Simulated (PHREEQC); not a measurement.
Predominance of As at 25 °C: total As 1e-05 mol/kgw, S(6) 0.011, in an inert sodium salt; pH is set by adding NaOH or an inert acid, and the ionic strength runs from 0.14 to 0.28 mol/kgw over the map. No CO2 enters from the air. The second axis is pe, inside the stability field of water, with full redox equilibrium; S(-2) is shut off. The run lets Arsenolite, As_native precipitate or redissolve, and no other solid.  Each point names the form that holds most of the As.

Equilibrium calculation in PHREEQC: ion-association model, wateq4f.dat.

Task: Which form predominates at each of these points? (1) pH 9, pe 8 (Eh 0.47 V); (2) pH 4, pe 11 (Eh 0.65 V); (3) pH 8, pe 8 (Eh 0.47 V); (4) pH 13, pe -4 (Eh -0.24 V).

Result: (1) HAsO4-2; (2) H2AsO4-; (3) HAsO4-2; (4) AsO4-3.

Phases and species missing from the database can't appear, and slow reactions may keep a real system off this map.
